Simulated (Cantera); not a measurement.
A closed system holds: 1 mol acetone, 0.18 mol NH₃, 46 mol N₂, 3.9 mol H₂O, at 575 °C and 700 Pa.

Method: chemical equilibrium by Gibbs-energy minimisation in Cantera with the NASA 1993 tables (ideal gas, pure condensed phases). Candidate condensed phases: C, C₆H₆, C₇H₈, C₈H₁₈, H₂O; 136 gas species. The feed counts by its element totals alone. Kinetics and transport are ignored.

Base state: N₂ 0.819, H₂ 0.111, CO 0.0363, CO₂ 0.0170, H₂O 0.0168 (mole fractions); condensed: gas only.

Problem. What changes in the equilibrium state with this change: temperature from 575 °C to 2677 °C?

Solution. 
| species | before | after |
|---|---|---|
| N₂ | 0.819 | 0.718 |
| H | <1e-9 | 0.192 |
| CO | 0.0363 | 0.0465 |
| H₂ | 0.111 | 0.0141 |
| O | <1e-9 | 0.0232 |
| CO₂ | 0.0170 | 0.000288 |
| H₂O | 0.0168 | 0.000637 |
| OH | <1e-9 | 0.00277 |
| NO | <1e-9 | 0.00191 |
| O₂ | <1e-9 | 0.000417 |

Problem. What changes in the equilibrium state with this change: temperature from 575 °C to 1477 °C?

Solution. 
| species | before | after |
|---|---|---|
| N₂ | 0.819 | 0.819 |
| H₂ | 0.111 | 0.0973 |
| CO | 0.0363 | 0.0492 |
| CO₂ | 0.0170 | 0.00413 |
| H₂O | 0.0168 | 0.0296 |
| H | <1e-9 | 0.000867 |
| OH | <1e-9 | 1.55e-5 |
